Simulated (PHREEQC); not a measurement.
H2SO4 is added in steps, without added water, to 1 kg of water holding 17 mmol/kgw FeCl3, 0.2 mmol/kgw NaH2PO4 and 34 mmol/kgw NaCl, at 20 °C. Oxygen alone is held at its pressure in air (log pO2 = -0.68). The system is closed to CO2. Nothing may precipitate in this run.

Base run: PHREEQC, ion-association model, wateq4f.dat. Each further column changes one thing. The table gives pH.

| H2SO4 added (mol) | base | Davies equation for every ion | all activity coefficients set to 1 | Debye-Hückel limiting law | metal-ligand complexes left out |
|---|---|---|---|---|---|
| 0 | 2.27 | 2.35 | ? | 2.39 | ? |
| 0.003 | 2.12 | 2.17 | 2.09 | 2.22 | ? |
| 0.006 | 1.96 | 2.00 | 1.89 | 2.07 | 1.91 |
| 0.009 | 1.84 | 1.87 | 1.75 | 1.94 | ? |
| 0.012 | 1.74 | 1.76 | 1.65 | 1.84 | 1.74 |
| 0.015 | 1.65 | 1.68 | 1.56 | 1.76 | 1.68 |
| 0.018 | 1.59 | 1.62 | 1.50 | 1.69 | 1.62 |
| 0.021 | 1.53 | 1.56 | ? | 1.64 | ? |
| 0.024 | 1.49 | 1.51 | 1.40 | 1.59 | 1.53 |

Task: Complete the blanks.

Result: 
- 0, all activity coefficients set to 1: 2.33
- 0, metal-ligand complexes left out: 2.16
- 0.003, metal-ligand complexes left out: 2.02
- 0.009, metal-ligand complexes left out: 1.82
- 0.021, all activity coefficients set to 1: 1.45
- 0.021, metal-ligand complexes left out: 1.57

In at least one series the solution becomes supersaturated in solids that the run did not let form, among them Goethite, Strengite. H3PO4, which wateq4f.dat lacks, is added to it with the constant of phreeqc.dat.
